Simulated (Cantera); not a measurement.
Input: 1 mol CCl₄, held at 2725 K and 10000 Pa.

These are equilibrium values from Cantera (NASA tables, ideal gas, pure condensed phases), not measurements of a reactor. Candidate condensed phases: C; 14 gas species. The tables' values for CCl are old estimates; treat these amounts as uncertain. Rates play no part.

Task: What is the equilibrium state?

Result: 
- x(Cl): 0.997
- x(Cl₂): 0.00306
- x(C₃): 0.000122
- x(C₂Cl₂): 5.82e-5
- x(C): 2.84e-5
- x(CCl): 1.60e-5
- x(C₂): 1.18e-5
- x(CCl₂): 8.74e-6
- n(C(graphite)): 0.998 mol
- gas amount: 3.988 mol
